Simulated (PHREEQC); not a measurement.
PHREEQC input (Pitzer model, pitzer.dat):

```
SOLUTION 1
  temp 25
  units mol/kgw
  pH 7 charge
  C(4) 0.26
  Na 0.528
  Br 0.008
END
```

Output (species under 1e-12 mol/kgw left out):

```
Initial solution 1.

-----------------------------Solution composition------------------------------

	Elements           Molality       Moles

	Br                8.000e-03   8.000e-03
	C(4)              2.600e-01   2.600e-01
	Na                5.280e-01   5.280e-01

----------------------------Description of solution----------------------------

                                       pH  =  11.472      Charge balance
                                       pe  =   4.000
    Specific Conductance (µS/cm,  25°C)  = 34640
                        Density (g/cm³)  =   1.02536
                               Volume (L)  =   1.00303
                        Activity of water  =   0.989
                 Ionic strength (mol/kgw)  =   7.835e-01
                       Mass of water (kg)  =   1.000e+00
                 Total alkalinity (eq/kg)  =   5.200e-01
                       Total CO2 (mol/kg)  =   2.600e-01
                       Temperature (°C)  =  25.00
                  Electrical balance (eq)  =  -6.121e-12
 Percent error, 100*(Cat-|An|)/(Cat+|An|)  =  -0.00
                               Iterations  =  14
                         Gamma iterations  =   3
                      Osmotic coefficient  =   0.76625
                         Density of water  =   0.99704
                                  Total H  = 1.110215e+02
                                  Total O  = 5.629073e+01

----------------------------Distribution of species----------------------------

                                                    MacInnes  MacInnes
                                MacInnes       Log       Log       Log    mole V
   Species          Molality    Activity  Molality  Activity     Gamma  cm³/mol

   OH-             4.515e-03   2.971e-03    -2.345    -2.527    -0.182     -2.45
   H+              7.144e-12   3.370e-12   -11.146   -11.472    -0.326      0.00
   H2O             5.551e+01   9.890e-01     1.744    -0.005     0.000     18.07
Br            8.000e-03
   Br-             8.000e-03   5.117e-03    -2.097    -2.291    -0.194     25.37
C(4)          2.600e-01
   CO3-2           2.555e-01   3.596e-02    -0.593    -1.444    -0.852     -0.09
   HCO3-           4.515e-03   2.647e-03    -2.345    -2.577    -0.232     26.85
   CO2             1.809e-08   1.979e-08    -7.742    -7.703     0.039     34.43
Na            5.280e-01
   Na+             5.280e-01   3.112e-01    -0.277    -0.507    -0.230     -0.43

------------------------------Saturation indices-------------------------------

  Phase               SI** log IAP   log K(298 K,   1 atm)

  CO2(g)           -6.24     -7.70   -1.47  CO2
  H2O(g)           -1.51     -0.00    1.50  H2O
  Nahcolite        -2.68    -13.42  -10.74  NaHCO3
  Natron           -1.68     -2.51   -0.82  Na2CO3:10H2O
  Trona            -4.51    -15.89  -11.38  Na3H(CO3)2:2H2O

**For a gas, SI = log10(fugacity). Fugacity = pressure * phi / 1 atm.
  For ideal gases, phi = 1.
```

Precipitation was switched off in this run. Species that the database lacks are ignored. Rows of some solids may be left out of the saturation table. The pe isn't typed and stays at its default of 4, so the indices of metals, sulfur and redox gases mean little.
